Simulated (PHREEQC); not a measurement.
Part of a PHREEQC output (ion-association model, wateq4f.dat) (species under 1e-09 mol/kgw left out):

```
Initial solution 1.

-----------------------------Solution composition------------------------------

	Elements           Molality       Moles

	Cl                1.780e-02   1.780e-02
	K                 2.800e-03   2.800e-03
	Ni                5.400e-02   5.400e-02
	S(6)              5.400e-02   5.400e-02

----------------------------Description of solution----------------------------

                                       pH  =   2.154      Charge balance
                                       pe  =   4.000
                        Activity of water  =   0.998
                 Ionic strength (mol/kgw)  =   1.440e-01
                       Mass of water (kg)  =   1.000e+00
                 Total alkalinity (eq/kg)  =  -1.500e-02
                       Temperature (°C)  =  10.00
                  Electrical balance (eq)  =   3.469e-15
 Percent error, 100*(Cat-|An|)/(Cat+|An|)  =   0.00
                               Iterations  =  10
                                  Total H  = 1.110274e+02
                                  Total O  = 5.572222e+01

----------------------------Distribution of species----------------------------

                                               Log       Log       Log    mole V
   Species          Molality    Activity  Molality  Activity     Gamma  cm³/mol

   H+              8.617e-03   7.014e-03    -2.065    -2.154    -0.089      0.00
   H2O             5.551e+01   9.980e-01     1.744    -0.001     0.000     18.02
Cl            1.780e-02
   Cl-             1.726e-02   1.281e-02    -1.763    -1.893    -0.130     (0)
   NiCl+           5.009e-04   3.840e-04    -3.300    -3.416    -0.115     (0)
   NiCl2           1.727e-05   1.785e-05    -4.763    -4.748     0.014     (0)
K             2.800e-03
   K+              2.668e-03   1.980e-03    -2.574    -2.703    -0.130     (0)
   KSO4-           1.317e-04   1.015e-04    -3.880    -3.994    -0.113     (0)
Ni            5.400e-02
   Ni+2            3.456e-02   1.193e-02    -1.461    -1.923    -0.462     (0)
   NiSO4           1.888e-02   1.952e-02    -1.724    -1.709     0.014     (0)
   NiCl+           5.009e-04   3.840e-04    -3.300    -3.416    -0.115     (0)
   Ni(SO4)2-2      3.343e-05   1.154e-05    -4.476    -4.938    -0.462     (0)
   NiCl2           1.727e-05   1.785e-05    -4.763    -4.748     0.014     (0)
S(6)          5.400e-02
   SO4-2           2.853e-02   9.610e-03    -1.545    -2.017    -0.473     (0)
   NiSO4           1.888e-02   1.952e-02    -1.724    -1.709     0.014     (0)
   HSO4-           6.383e-03   4.827e-03    -2.195    -2.316    -0.121     (0)
   KSO4-           1.317e-04   1.015e-04    -3.880    -3.994    -0.113     (0)
   Ni(SO4)2-2      3.343e-05   1.154e-05    -4.476    -4.938    -0.462     (0)

------------------------------Saturation indices-------------------------------

  Phase               SI** log IAP   log K(283 K,   1 atm)

  Bunsenite       -10.99      2.38   13.38  NiO
  H2(g)           -12.31    -15.39   -3.08  H2
  H2O(g)           -1.92     -0.00    1.92  H2O
  Morenosite       -1.47     -3.95   -2.47  NiSO4:7H2O
  Ni(OH)2          -7.23      2.38    9.62  Ni(OH)2
  Ni4(OH)6SO4     -28.79      3.21   32.00  Ni4(OH)6SO4
  O2(g)           -63.93    -66.70   -2.77  O2
  Retgersite       -1.86     -3.95   -2.08  NiSO4:6H2O

**For a gas, SI = log10(fugacity). Fugacity = pressure * phi / 1 atm.
  For ideal gases, phi = 1.
```

Task: What share of the K does its main species hold, and what mean charge does dissolved K carry?

Result: K+ holds 95 % of the K; over all its species the charge per K is 0.91.

Precipitation was switched off in this run. Away from 25 °C the constants follow the database's enthalpies or fits; those with neither stay at their 25 °C values. Rows of some solids may be left out of the saturation table. The pe isn't typed and stays at its default of 4, so the indices of metals, sulfur and redox gases mean little. Solids whose constants lack an enthalpy keep their 25 °C log K in the table.
